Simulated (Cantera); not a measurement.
A perfectly stirred reactor is fed with C2H6 : O2 : N2 = 0.0098 : 0.033 : 1 (molar parts), equivalence ratio 1.0, at 5330 Torr; it is held at 1300 K, and followed from long to short residence time.

Detailed kinetics in Cantera: GRI-Mech 3.0 (53 species, 325 reactions). The temperature is held fixed by assumption; the heat of reaction is taken as removed at once.

```csv
quantity,before,after
x(C2H6) at τ = 1.70 s,5.11e-6,8.14e-6
x(O2) at τ = 1.70 s,0.000263,0.000368
x(OH) at τ = 1.70 s,7.94e-7,9.00e-7
x(CO2) at τ = 1.70 s,0.0170,0.0304
x(H2O2) at τ = 1.70 s,2.45e-9,6.01e-9
x(C2H6) at τ = 28.0 ms,5.00e-5,7.81e-5
x(O2) at τ = 28.0 ms,0.00261,0.00379
x(OH) at τ = 28.0 ms,5.14e-6,6.15e-6
x(CO2) at τ = 28.0 ms,0.0134,0.0249
x(H2O2) at τ = 28.0 ms,1.07e-7,2.69e-7
```

Task: What was changed between the two runs?
A) O2 0.033 to 0.015 parts
B) temperature 1300 to 948 K
C) temperature 1300 to 1125 K
D) N2 1 to 0.54 parts

Result: D, N2 1 to 0.54 parts
